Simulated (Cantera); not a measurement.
Cantera with NASA thermochemical tables; ideal gases at 1 bar, condensed phases pure. Values are per mole of reaction as written; species without (g) are pure solids or liquids, kept so even where they would boil at 1 bar.

**Question.** Between 300 and 723 K, where is each reaction favourable under standard conditions?
- 2 MgCO3 + 3 H2(g) ⇌ 2 CH3(g) + 2 O3(g) + 2 Mg(g)
- 4 Mg(g) + 4 OH(g) + 2 C ⇌ 4 MgO + C2H4(g)
- 3 MgO + 3 C3H8(g) ⇌ 2 Mg + 8 CH3(g) + MgCO3

**Answer.** 
- 2 MgCO3 + 3 H2(g) ⇌ 2 CH3(g) + 2 O3(g) + 2 Mg(g): ΔG° is 2903 kJ at 300 K and 2644 kJ at 723 K; it stays positive (K < 1). ΔH° is 3069 kJ and ΔS° 588 J/K at 723 K.
- 4 Mg(g) + 4 OH(g) + 2 C ⇌ 4 MgO + C2H4(g): ΔG° is -2794 kJ at 300 K and -2365 kJ at 723 K; it stays negative (K > 1). ΔH° is -3093 kJ and ΔS° -1008 J/K at 723 K.
- 3 MgO + 3 C3H8(g) ⇌ 2 Mg + 8 CH3(g) + MgCO3: ΔG° is 1944 kJ at 300 K and 1595 kJ at 723 K; it stays positive (K < 1). ΔH° is 2200 kJ and ΔS° 836 J/K at 723 K.
